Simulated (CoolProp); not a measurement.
A simple Rankine cycle with acetone: condensing at 298.15 K, boiler at 0.345 MPa, turbine inlet 372.2 K, turbine efficiency 0.6, pump efficiency 0.8, no recuperator. Each further row changes one setting.

Values from CoolProp's reference Helmholtz-energy equation of state, Lemmon 2006. It is a short technical equation, of lower accuracy than the large ones.

```
case                             thermal efficiency (%)  net work (kJ/kg)  heat in (kJ/kg)  turbine exit temperature (K)  volume ratio over the turbine
-------------------------------  ----------------------  ----------------  ---------------  ----------------------------  -----------------------------
as stated                                    (withheld)              63.3              618                         312.8                           10.3
turbine inlet 392.2 K                              10.4              68.1              654                         334.9                           10.3
condensing temperature 290.15 K                    11.3              71.7              635                         305.7                           14.5
boiler pressure 0.241 MPa                           9.0              56.1              626                    (withheld)                           7.23
turbine efficiency 0.5                              8.5              52.7              618                         320.4                     (withheld)
```

Problem. What belongs in the gaps?

Solution. 
- as stated, thermal efficiency (%): 10.2
- boiler pressure 0.241 MPa, turbine exit temperature (K): 323.9
- turbine efficiency 0.5, volume ratio over the turbine: 10.6
